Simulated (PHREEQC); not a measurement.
PHREEQC input (ion-association model, phreeqc.dat):

```
SOLUTION 1
  temp 75
  pressure 50
  units mol/kgw
  pH 7 charge
  N(5) 0.2
  Cl 0.000414
  Ca 4.7e-05
  Cu(2) 0.00016
END
```

Output (species under 1e-12 mol/kgw left out):

```
Initial solution 1.

-----------------------------Solution composition------------------------------

	Elements           Molality       Moles

	Ca                4.700e-05   4.700e-05
	Cl                4.140e-04   4.140e-04
	Cu(2)             1.600e-04   1.600e-04
	N(5)              2.000e-01   2.000e-01

----------------------------Description of solution----------------------------

                                       pH  =   0.806      Charge balance
                                       pe  =   4.000
    Specific Conductance (µS/cm,  75°C)  = 152626
                        Density (g/cm³)  =   0.98315
                               Volume (L)  =   1.02999
                        Activity of water  =   0.993
                 Ionic strength (mol/kgw)  =   2.006e-01
                       Mass of water (kg)  =   1.000e+00
                 Total alkalinity (eq/kg)  =  -2.000e-01
                       Temperature (°C)  =  75.00
                           Pressure (atm)  = 50.00
                  Electrical balance (eq)  =   2.808e-10
 Percent error, 100*(Cat-|An|)/(Cat+|An|)  =   0.00
                               Iterations  =   7
                                  Total H  = 1.112124e+02
                                  Total O  = 5.610622e+01

----------------------------Distribution of species----------------------------

                                               Log       Log       Log    mole V
   Species          Molality    Activity  Molality  Activity     Gamma  cm³/mol

   H+              2.000e-01   1.564e-01    -0.699    -0.806    -0.107      0.00
   OH-             1.980e-12   1.354e-12   -11.703   -11.868    -0.165     -3.76
   H2O             5.551e+01   9.932e-01     1.744    -0.003     0.000     18.44
Ca            4.700e-05
   Ca+2            4.700e-05   1.351e-05    -4.328    -4.869    -0.541    -16.98
Cl            4.140e-04
   Cl-             4.136e-04   2.865e-04    -3.383    -3.543    -0.159     18.19
   CuCl+           4.239e-07   2.952e-07    -6.373    -6.530    -0.157     -6.06
   CuCl2           6.296e-11   6.594e-11   -10.201   -10.181     0.020     64.77
Cu(2)         1.600e-04
   Cu+2            1.596e-04   4.720e-05    -3.797    -4.326    -0.529    -26.29
   CuCl+           4.239e-07   2.952e-07    -6.373    -6.530    -0.157     -6.06
   CuCl2           6.296e-11   6.594e-11   -10.201   -10.181     0.020     64.77
   CuOH+           4.247e-12   2.958e-12   -11.372   -11.529    -0.157     (0)
N(5)          2.000e-01
   NO3-            2.000e-01   1.341e-01    -0.699    -0.872    -0.173     32.42

------------------------------Saturation indices-------------------------------

  Phase               SI** log IAP   log K(348 K,  50 atm)

  H2(g)            -9.81    -12.97   -3.15  H2
  H2O(g)           -0.41     -0.00    0.41  H2O
  O2(g)           -49.55    -52.67   -3.12  O2

**For a gas, SI = log10(fugacity). Fugacity = pressure * phi / 1 atm.
  For ideal gases, phi = 1.
```

No solid was allowed to form. Under pressure, the constants of complexes without a molar volume in the database are unreliable. Away from 25 °C the constants follow the database's enthalpies or fits; those with neither stay at their 25 °C values. Rows of some solids may be left out of the saturation table. The pe isn't typed and stays at its default of 4, so the indices of metals, sulfur and redox gases mean little. Solids whose constants lack an enthalpy keep their 25 °C log K in the table. Solids without a molar volume get a wrong pressure term in the table.
